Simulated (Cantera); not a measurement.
An adiabatic, constant-volume homogeneous reactor starts with C₂H₄ : O₂ : N₂ = 1 : 6.82 : 25.6 (molar parts), equivalence ratio 0.44, at 1300 K and 500000 Pa. Integrator tolerance rtol = 1e-08.

Computed with Cantera and GRI-Mech 3.0 (53 species, 325 reactions). GRI-Mech 3.0 was tuned for natural gas; its chemistry of ethylene as a main component is partial and can be far from experiment.

Question: What does this change do: pressure from 500000 Pa to 170000 Pa?

Answer: 
```json
[
 {"quantity": "time of steepest temperature rise", "before": "70.9 µs", "after": "87.5 µs"},
 {"quantity": "temperature at 2.00 s", "before": "2510 K", "after": "2487 K"},
 {"quantity": "equilibrium temperature", "before": "2510 K", "after": "2487 K"},
 {"quantity": "x(C₂H₄) at 2.00 s", "before": "<1e-12 (gas-phase equilibrium <1e-12)", "after": "<1e-12 (gas-phase equilibrium <1e-12)"},
 {"quantity": "x(O₂) at 2.00 s", "before": "0.105 (gas-phase equilibrium 0.105)", "after": "0.105 (gas-phase equilibrium 0.105)"},
 {"quantity": "x(N₂O) at 2.00 s", "before": "2.75e-6 (gas-phase equilibrium 2.75e-6)", "after": "1.53e-6 (gas-phase equilibrium 1.53e-6)"},
 {"quantity": "x(HO₂) at 2.00 s", "before": "1.16e-5 (gas-phase equilibrium 1.16e-5)", "after": "8.24e-6 (gas-phase equilibrium 8.24e-6)"},
 {"quantity": "x(C₂H) at 2.00 s", "before": "<1e-12 (gas-phase equilibrium <1e-12)", "after": "<1e-12 (gas-phase equilibrium <1e-12)"}
]
```
